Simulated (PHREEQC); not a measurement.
Part of a PHREEQC output (ion-association model, wateq4f.dat) (species under 1e-09 mol/kgw left out):

```
Initial solution 1.

-----------------------------Solution composition------------------------------

	Elements           Molality       Moles

	B                 2.060e-01   2.060e-01
	Cu(2)             3.300e-02   3.300e-02
	F                 2.640e-01   2.640e-01
	N(5)              2.400e-04   2.400e-04

----------------------------Description of solution----------------------------

                                       pH  =   2.414      Charge balance
                                       pe  =   4.000
                        Activity of water  =   0.996
                 Ionic strength (mol/kgw)  =   1.034e-01
                       Mass of water (kg)  =   1.000e+00
                 Total alkalinity (eq/kg)  =  -1.982e-01
                       Temperature (°C)  =  14.00
                  Electrical balance (eq)  =  -2.957e-13
 Percent error, 100*(Cat-|An|)/(Cat+|An|)  =  -0.00
                               Iterations  =   9
                                  Total H  = 1.114453e+02
                                  Total O  = 5.593323e+01

----------------------------Distribution of species----------------------------

                                               Log       Log       Log    mole V
   Species          Molality    Activity  Molality  Activity     Gamma  cm³/mol

   H+              4.667e-03   3.857e-03    -2.331    -2.414    -0.083      0.00
   H2O             5.551e+01   9.958e-01     1.744    -0.002     0.000     18.03
B             2.060e-01
   H3BO3           1.362e-01   1.395e-01    -0.866    -0.855     0.010     (0)
   BF4-            5.650e-02   4.211e-02    -1.248    -1.376    -0.128     (0)
   BF3OH-          8.943e-03   6.666e-03    -2.049    -2.176    -0.128     (0)
   BF2(OH)2-       4.332e-03   3.229e-03    -2.363    -2.491    -0.128     (0)
   BF(OH)3-        2.607e-05   1.943e-05    -4.584    -4.711    -0.128     (0)
   H2BO3-          2.266e-08   1.689e-08    -7.645    -7.772    -0.128     (0)
Cu(2)         3.300e-02
   Cu+2            3.289e-02   1.324e-02    -1.483    -1.878    -0.395     (0)
   CuF+            1.093e-04   8.557e-05    -3.961    -4.068    -0.106     (0)
   CuOH+           4.438e-08   3.418e-08    -7.353    -7.466    -0.113     (0)
F             2.640e-01
   BF4-            5.650e-02   4.211e-02    -1.248    -1.376    -0.128     (0)
   BF3OH-          8.943e-03   6.666e-03    -2.049    -2.176    -0.128     (0)
   BF2(OH)2-       4.332e-03   3.229e-03    -2.363    -2.491    -0.128     (0)
   HF              1.836e-03   1.880e-03    -2.736    -2.726     0.010     (0)
   F-              5.173e-04   3.944e-04    -3.286    -3.404    -0.118     (0)
   CuF+            1.093e-04   8.557e-05    -3.961    -4.068    -0.106     (0)
   BF(OH)3-        2.607e-05   1.943e-05    -4.584    -4.711    -0.128     (0)
   H2F2            1.325e-05   1.357e-05    -4.878    -4.868     0.010     (0)
   HF2-            3.374e-06   2.573e-06    -5.472    -5.590    -0.118     (0)
N(5)          2.400e-04
   NO3-            2.400e-04   1.810e-04    -3.620    -3.742    -0.122     (0)

------------------------------Saturation indices-------------------------------

  Phase               SI** log IAP   log K(287 K,   1 atm)

  Cu(OH)2          -6.12      2.95    9.07  Cu(OH)2
  Cu2(OH)3NO3      -9.99     -0.26    9.73  Cu2(OH)3NO3
  CuF2             -8.44     -8.69   -0.25  CuF2
  CuF2:2H2O        -4.24     -8.69   -4.45  CuF2:2H2O
  H2(g)           -12.83    -15.93   -3.10  H2
  H2O(g)           -1.81     -0.00    1.81  H2O
  O2(g)           -61.41    -64.21   -2.80  O2
  Tenorite         -5.10      2.95    8.05  CuO

**For a gas, SI = log10(fugacity). Fugacity = pressure * phi / 1 atm.
  For ideal gases, phi = 1.
```

Task: What share of the B does its main species hold, and what mean charge does dissolved B carry?

Result: H3BO3 holds 66 % of the B; over all its species the charge per B is -0.34.

No solid was allowed to form. At this temperature some constants are extrapolated from 25 °C, and those without enthalpy data are left unchanged. Real BF4- forms and hydrolyses slowly; the run takes it at equilibrium. Rows of some solids may be left out of the saturation table. The pe isn't typed and stays at its default of 4, so the indices of metals, sulfur and redox gases mean little. Solids whose constants lack an enthalpy keep their 25 °C log K in the table.
